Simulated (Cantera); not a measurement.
What does this Cantera script print?

```python
import numpy as np
import cantera as ct

gas = ct.Solution("gri30.yaml")
gas.TPX = 1498, 240000, {'C2H6': 0.0031, 'O2': 0.002, 'N2': 1}
reactor = ct.IdealGasConstPressureReactor(gas, energy="off", clone=False)
net = ct.ReactorNet([reactor])
net.rtol, net.atol = 1e-08, 1e-18
show = ['C2H6', 'O2', 'CO2', 'H', 'HO2']
times = np.geomspace(0.0006, 9, 14)

steps = ct.SolutionArray(gas, extra=["t"])
rows = []
print(f"{'t/s':>10s}{'T/K':>9s}{'P/Pa':>11s}" + "".join(f"{s:>11s}" for s in show))
for t in times:
    while net.time < t:
        t_next = net.step()
        steps.append(gas.state, t=t_next)
    rows.append([np.interp(t, steps.t, y) for y in (steps.T, steps.P, *steps(*show).X.T)])
    print(f"{t:10.3e}{rows[-1][0]:9.1f}{rows[-1][1]:11.4g}" + "".join(f"{x:11.3e}" for x in rows[-1][2:]))
rate = np.gradient(steps.T, steps.t)
print("integrator steps:", len(steps.t))
if steps.T.max() > steps.T[0] + 200:
    print(f"time of steepest temperature rise: {steps.t[rate.argmax()]:.4e} s")
gas.TPX = 1498, 240000, {'C2H6': 0.0031, 'O2': 0.002, 'N2': 1}
gas.equilibrate("TP")
print(f"equilibrium (TP): T = {gas.T:.1f} K  " + "  ".join(f"{s} {gas[s].X[0]:.3e}" for s in show))
```

It prints:

```
       t/s      T/K       P/Pa       C2H6         O2        CO2          H        HO2
 6.000e-04   1498.0    2.4e+05  1.367e-04  1.393e-03  3.149e-05  3.130e-05  7.432e-07
 1.257e-03   1498.0    2.4e+05  1.712e-05  8.727e-04  6.861e-05  2.354e-05  3.649e-07
 2.634e-03   1498.0    2.4e+05  8.917e-06  5.135e-04  9.569e-05  1.397e-05  1.740e-07
 5.519e-03   1498.0    2.4e+05  4.993e-06  2.920e-04  1.120e-04  8.069e-06  8.280e-08
 1.156e-02   1498.0    2.4e+05  2.603e-06  1.573e-04  1.223e-04  4.664e-06  3.664e-08
 2.423e-02   1498.0    2.4e+05  1.222e-06  7.872e-05  1.296e-04  2.697e-06  1.440e-08
 5.077e-02   1498.0    2.4e+05  5.321e-07  3.559e-05  1.356e-04  1.589e-06  4.896e-09
 1.064e-01   1498.0    2.4e+05  2.547e-07  1.331e-05  1.416e-04  1.038e-06  1.405e-09
 2.229e-01   1498.0    2.4e+05  1.618e-07  3.121e-06  1.491e-04  8.175e-07  2.814e-10
 4.670e-01   1498.0    2.4e+05  1.334e-07  2.270e-07  1.608e-04  7.642e-07  1.962e-11
 9.784e-01   1498.0    2.4e+05  1.170e-07  1.047e-09  1.800e-04  7.685e-07  9.156e-14
 2.050e+00   1498.0    2.4e+05  9.451e-08  4.615e-14  2.055e-04  7.835e-07  1.237e-17
 4.295e+00   1498.0    2.4e+05  6.825e-08  3.067e-14  2.251e-04  8.052e-07  1.082e-17
 9.000e+00   1498.0    2.4e+05  4.591e-08  2.563e-14  2.236e-04  8.316e-07  9.442e-18
integrator steps: 1879
equilibrium (TP): T = 1498.0 K  C2H6 1.785e-11  O2 1.439e-24  CO2 1.535e-09  H 1.004e-06  HO2 2.870e-28
```

Detailed kinetics in Cantera: GRI-Mech 3.0 (53 species, 325 reactions). GRI-Mech 3.0 stops at C3 and has no aromatics, soot or wall deposition, so with more carbon than oxygen in the feed, carbon stays in small species such as C2H2 where larger ones or solid carbon would form.
